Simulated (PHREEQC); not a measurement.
PHREEQC input (ion-association model, phreeqc.dat):

```
SOLUTION 1
  temp 25
  units mol/kgw
  pH 7 charge
  S(6) 0.0079
  Mg 0.3979
  Cl 0.7884
  Fe(2) 0.0042
END
```

Output:

```
Initial solution 1.

-----------------------------Solution composition------------------------------

	Elements           Molality       Moles

	Cl                7.884e-01   7.884e-01
	Fe(2)             4.200e-03   4.200e-03
	Mg                3.979e-01   3.979e-01
	S(6)              7.900e-03   7.900e-03

----------------------------Description of solution----------------------------

                                       pH  =   6.072      Charge balance
                                       pe  =   4.000
    Specific Conductance (µS/cm,  25°C)  = 52198
                        Density (g/cm³)  =   1.02825
                               Volume (L)  =   1.01009
                        Activity of water  =   0.980
                 Ionic strength (mol/kgw)  =   1.189e+00
                       Mass of water (kg)  =   1.000e+00
                 Total alkalinity (eq/kg)  =   5.438e-18
                       Temperature (°C)  =  25.00
                  Electrical balance (eq)  =  -1.736e-12
 Percent error, 100*(Cat-|An|)/(Cat+|An|)  =  -0.00
                               Iterations  =   6
                                  Total H  = 1.110124e+02
                                  Total O  = 5.553782e+01

----------------------------Distribution of species----------------------------

                                               Log       Log       Log    mole V
   Species          Molality    Activity  Molality  Activity     Gamma  cm³/mol

   H+              1.148e-06   8.478e-07    -5.940    -6.072    -0.132      0.00
   OH-             2.065e-08   1.170e-08    -7.685    -7.932    -0.247     -1.81
   H2O             5.551e+01   9.797e-01     1.744    -0.009     0.000     18.07
Cl            7.884e-01
   Cl-             7.878e-01   4.730e-01    -0.104    -0.325    -0.222     19.02
   FeCl+           5.625e-04   4.635e-04    -3.250    -3.334    -0.084     (0)
Fe(2)         4.200e-03
   Fe+2            3.611e-03   7.098e-04    -2.442    -3.149    -0.706    -20.32
   FeCl+           5.625e-04   4.635e-04    -3.250    -3.334    -0.084     (0)
   FeSO4           2.649e-05   3.484e-05    -4.577    -4.458     0.119     18.97
   FeOH+           4.105e-07   2.594e-07    -6.387    -6.586    -0.199     (0)
   FeHSO4+         2.356e-10   1.941e-10    -9.628    -9.712    -0.084     (0)
   Fe(OH)2         1.941e-12   2.552e-12   -11.712   -11.593     0.119     (0)
   Fe(OH)3-        1.734e-16   1.096e-16   -15.761   -15.960    -0.199     (0)
H(0)          7.738e-24
   H2              3.869e-24   5.088e-24   -23.412   -23.293     0.119     28.61
Mg            3.979e-01
   Mg+2            3.920e-01   1.208e-01    -0.407    -0.918    -0.511    -20.06
   MgSO4           5.944e-03   7.816e-03    -2.226    -2.107     0.119      5.84
   MgOH+           7.447e-07   5.069e-07    -6.128    -6.295    -0.167     (0)
O(0)          0.000e+00
   O2              0.000e+00   0.000e+00   -45.930   -45.811     0.119     30.40
S(6)          7.900e-03
   MgSO4           5.944e-03   7.816e-03    -2.226    -2.107     0.119      5.84
   SO4-2           1.930e-03   2.760e-04    -2.714    -3.559    -0.845     18.51
   FeSO4           2.649e-05   3.484e-05    -4.577    -4.458     0.119     18.97
   HSO4-           2.761e-08   2.275e-08    -7.559    -7.643    -0.084     41.17
   FeHSO4+         2.356e-10   1.941e-10    -9.628    -9.712    -0.084     (0)

------------------------------Saturation indices-------------------------------

  Phase               SI** log IAP   log K(298 K,   1 atm)

  H2(g)           -20.19    -23.29   -3.10  H2
  H2O(g)           -1.51     -0.01    1.50  H2O
  Melanterite      -4.56     -6.77   -2.21  FeSO4:7H2O
  O2(g)           -42.92    -45.81   -2.89  O2

**For a gas, SI = log10(fugacity). Fugacity = pressure * phi / 1 atm.
  For ideal gases, phi = 1.
```

This is a speciation only: nothing precipitates in the calculation. The ionic strength is past about 0.7 mol/kgw, beyond the range of this activity model, so the values are rough. Rows of some solids may be left out of the saturation table. The pe isn't typed and stays at its default of 4, so the indices of metals, sulfur and redox gases mean little.
